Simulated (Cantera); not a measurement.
A Cantera script and what it prints.

```python
import numpy as np
import cantera as ct

gas_names = """
    O2 Hg
""".split()
cond_names = """
    HgO(s)
""".split()


# ... load() reads the species with a 1 bar reference pressure and builds the phases ...
species = {s.name: s for s in load("nasa_gas.yaml", gas_names) + load("nasa_condensed.yaml", cond_names)}
# Each term lists the table entries of one substance; the one whose range holds T is used.
reactions = {
    'O2(g) + 2 Hg(g) = 2 HgO':
        [(-1, ['O2']), (-2, ['Hg']), (2, ['HgO(s)'])],
}


def pick(names, T):
    return next(species[n] for n in names if species[n].thermo.min_temp <= T <= species[n].thermo.max_temp)


results = []
for label, terms in reactions.items():
    print(label)
    print("     T/K   dH/kJ  dS/(J/K)   dG/kJ   log10 K")
    for T in [300, 473, 548, 623, 698, 773, 848, 923, 998]:
        used = [(nu, pick(names, T)) for nu, names in terms]
        dH = sum(nu * s.thermo.h(T) for nu, s in used) / 1e6
        dS = sum(nu * s.thermo.s(T) for nu, s in used) / 1e3
        dG = dH - T * dS / 1e3
        logK = -dG * 1e6 / (ct.gas_constant * T * np.log(10))
        results.append((label, T, dH, dS, dG, logK, [s.name for _, s in used]))
        print(f"{T:8g} {dH:8.1f} {dS:8.1f} {dG:8.1f} {logK:8.2f}")
```

It prints:

```
O2(g) + 2 Hg(g) = 2 HgO
     T/K   dH/kJ  dS/(J/K)   dG/kJ   log10 K
     300   -304.3   -414.4   -180.0    31.34
     473   -300.2   -403.8   -109.2    12.06
     548   -297.9   -399.3    -79.1     7.54
     623   -295.3   -394.9    -49.3     4.13
     698   -292.6   -390.7    -19.8     1.48
     773   -289.7   -386.8      9.3    -0.63
     848   -286.7   -383.1     38.2    -2.35
     923   -283.6   -379.6     66.8    -3.78
     998   -280.5   -376.4     95.1    -4.98
```

Cantera with NASA thermochemical tables; ideal gases at 1 bar, condensed phases pure. Condensed species are held in their standard states even where they would react or evaporate.
